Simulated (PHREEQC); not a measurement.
PHREEQC input (ion-association model, wateq4f.dat):

```
SOLUTION_MASTER_SPECIES
  An  An-  0  An  62.0  # stands for a non-complexing anion
SOLUTION_SPECIES
  An- = An-
    -log_k 0
    -gamma 3.0 0
  SO4-2 + 10H+ + 8e- = H2S + 4H2O  # shut off: sulfate is not reduced
    -log_k -100
    -delta_h 0
    -analytic -100
PHASES
  Fix_H+
    H+ = H+
    -log_k 0
SOLUTION 1
  temp 25
  units mmol/kgw
  pH 7 charge
  Cl 3.819
  Mn(2) 0.0095
  Cd 1.9
  S(6) 0.47
  Cu(2) 0.47
  Na 50
  An 50
END
SELECTED_OUTPUT 1
  -reset false
  -pH true
  -pe true
  -ionic_strength true
  -water true
  -totals Cd Cl Cu Mn Na S Cu(1) Cu(2) Mn(2) Mn(3)
    Mn(6) Mn(7) S(-2) S(6)
  -molalities Hfo_wOH Hfo_wOH2+ Hfo_wO- Hfo_sOH Hfo_sOH2+ Hfo_sO- Hfo_sOCu+ Hfo_wOCu+ Hfo_wSO4- Hfo_wOHSO4-2
    Hfo_sOMn+ Hfo_wOMn+ Hfo_sOCd+ Hfo_wOCd+
  -saturation_indices Pyrochroite Cu(OH)2 Brochantite Antlerite Atacamite Cd(OH)2 CdOHCl Halite Mirabilite Chalcanthite
USER_PUNCH 1
  -headings sigma psi
  10 PUNCH EDL("sigma", "Hfo"), EDL("psi", "Hfo")
PRINT
  -reset false
USE solution 1
SURFACE 1
  Hfo_wOH 0.00197753 600 0.88
  Hfo_sOH 4.94382e-05
EQUILIBRIUM_PHASES 1
  Fix_H+ -4 HAn 10
    -force_equality true
END
# ... the last block is repeated for the other 16 points of pH, with NaOH or the acid as the point needs
```

Selected output (columns that matter, 17 of 17 rows; pH added in front):

```
pH	mu	Cd	Cl	Cu	Mn	Na	S	si_Pyrochroite	si_Cu(OH)2	si_Brochantite	si_Antlerite	si_Atacamite	si_Cd(OH)2	si_CdOHCl
4	0.057148	0.0018997	0.003819	0.0004429	9.4997e-06	0.05	1.1076e-05	-12.558	-4.3289	-11.491	-8.7518	-5.2593	-8.792	-5.2035
4.38	0.056906	0.0018994	0.003819	0.00040278	9.4994e-06	0.05	1.7014e-05	-11.798	-3.6098	-9.1857	-7.1659	-4.201	-8.0317	-4.8231
4.75	0.056564	0.001899	0.003819	0.00031638	9.499e-06	0.05	2.954e-05	-11.057	-2.9743	-7.1417	-5.7574	-3.2996	-7.2914	-4.4525
5.12	0.056065	0.0018976	0.003819	0.00016942	9.4975e-06	0.05	5.2805e-05	-10.317	-2.5052	-5.7497	-4.8345	-2.7311	-6.5512	-4.0819
5.5	0.055677	0.0018922	0.003819	5.6051e-05	9.4912e-06	0.05	9.0208e-05	-9.5569	-2.2262	-5.1586	-4.5224	-2.5527	-5.7924	-3.7027
5.88	0.055484	0.0018725	0.003819	1.4836e-05	9.467e-06	0.05	0.00014102	-8.7983	-2.0469	-5.0063	-4.5493	-2.5738	-5.0375	-3.3274
6.25	0.055491	0.0018221	0.003819	4.3174e-06	9.3959e-06	0.050178	0.00019596	-8.0623	-1.8569	-4.8422	-4.5753	-2.5629	-4.3105	-2.9695
6.62	0.055549	0.0017199	0.003819	1.6822e-06	9.2282e-06	0.050516	0.00024217	-7.3309	-1.5853	-4.4025	-4.4072	-2.3882	-3.5968	-2.6243
7	0.055521	0.0015674	0.0038189	1.2768e-06	8.9414e-06	0.050895	0.00027322	-6.5851	-1.1734	-3.4596	-3.8763	-1.9419	-2.8781	-2.2834
7.38	0.055486	0.0014157	0.0038189	2.4961e-06	8.6143e-06	0.051254	0.00030318	-5.8417	-0.6398	-2.0376	-2.9878	-1.2525	-2.1636	-1.9466
7.75	0.055501	0.0012999	0.0038189	8.4864e-06	8.331e-06	0.051563	0.00034367	-5.1171	-0.0449	-0.3418	-1.8869	-0.4311	-1.4628	-1.6141
8.12	0.05555	0.0012119	0.0038189	3.4055e-05	8.0892e-06	0.051835	0.00038931	-4.391	0.5727	1.4444	-0.7183	0.4352	-0.7571	-1.2773
8.5	0.055568	0.0011039	0.0038189	0.00011989	7.7531e-06	0.052157	0.00042865	-3.6512	1.1228	2.9283	0.2156	1.1563	-0.045	-0.9443
8.88	0.055513	0.00095354	0.0038189	0.00027131	7.1926e-06	0.052566	0.00045249	-2.9268	1.4785	3.6176	0.5491	1.4888	0.6355	-0.6427
9.25	0.055424	0.00083421	0.0038189	0.00039604	6.5896e-06	0.052919	0.000463	-2.2311	1.643	3.5488	0.3158	1.4475	1.283	-0.3655
9.62	0.055328	0.00078619	0.0038189	0.00044981	6.0759e-06	0.053189	0.00046725	-1.5406	1.6984	3.0368	-0.2516	1.1851	1.9224	-0.0992
10	0.055234	0.00078241	0.0038189	0.00046472	5.4003e-06	0.053524	0.000469	-0.8648	1.7124	2.3376	-0.9647	0.8282	2.5215	0.115
```

Along this series the solution becomes supersaturated in solids that the run did not let form, among them Cu(OH)2, Brochantite, Antlerite, Atacamite, Cd(OH)2. Species that the database lacks are ignored. The database's constant for dissolved Cu(OH)2 is higher than later reviews accept.
